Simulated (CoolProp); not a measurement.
A simple Rankine cycle with isopentane: condensing at 307.15 K, boiler at 1.12 MPa, turbine inlet 409.7 K, turbine efficiency 0.9, pump efficiency 0.6, no recuperator. Each further row changes one setting.

Computed with CoolProp (reference Helmholtz-energy equation of state, Lemmon 2006). It is a short technical equation, of lower accuracy than the large ones.

```json
[
 {"case": "as stated", "thermal efficiency (%)": "14.9", "net work (kJ/kg)": "75.8", "heat in (kJ/kg)": "508", "turbine exit temperature (K)": "357.7", "volume ratio over the turbine": "9.50"},
 {"case": "turbine inlet 429.7 K", "thermal efficiency (%)": "14.7", "net work (kJ/kg)": "81.7", "heat in (kJ/kg)": "557", "turbine exit temperature (K)": "379.2", "volume ratio over the turbine": "9.23"},
 {"case": "condensing temperature 299.15 K", "thermal efficiency (%)": "16.2", "net work (kJ/kg)": "85.4", "heat in (kJ/kg)": "526", "turbine exit temperature (K)": "352.3", "volume ratio over the turbine": "12.4"},
 {"case": "boiler pressure 0.784 MPa", "thermal efficiency (%)": "12.9", "net work (kJ/kg)": "66.9", "heat in (kJ/kg)": "520", "turbine exit temperature (K)": "368.4", "volume ratio over the turbine": "6.32"},
 {"case": "turbine efficiency 0.8", "thermal efficiency (%)": "13.2", "net work (kJ/kg)": "67.1", "heat in (kJ/kg)": "508", "turbine exit temperature (K)": "362.2", "volume ratio over the turbine": "9.63"}
]
```
